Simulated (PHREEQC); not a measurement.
A solution holds 0.034 mol/kgw MgCl2, 0.00061 mol/kgw Na2SO4 and 0.22 mol/kgw KCl, at 25 °C. Closed to the air; pH follows from the charge balance.

Model: ion-association model, wateq4f.dat, run in PHREEQC.

Each row changes one thing in this solution. This is a speciation only: nothing precipitates in the calculation.

| case | MgOH+ (mol/kgw) | SI of Brucite (Mg(OH)2) |
|---|---|---|
| as made | 2.26e-7 | -5.53 |
| temperature from 25 to 50 °C | 6.54e-7 | (withheld) |
| diluted 5-fold with water | (withheld) | (withheld) |
| Na2SO4 left out | 2.26e-7 | -5.54 |
| diluted 10-fold with water | 5.89e-8 | -5.81 |
| temperature from 25 to 10 °C | (withheld) | (withheld) |

Q: Complete the blanks.

A: 
- temperature from 25 to 50 °C, SI of Brucite (Mg(OH)2): -4.87
- diluted 5-fold with water, MgOH+ (mol/kgw): 9.14e-8
- diluted 5-fold with water, SI of Brucite (Mg(OH)2): -5.69
- temperature from 25 to 10 °C, MgOH+ (mol/kgw): 1.10e-7
- temperature from 25 to 10 °C, SI of Brucite (Mg(OH)2): -5.98

Species that the database lacks are ignored. Constants without temperature data keep their 25 °C values here.
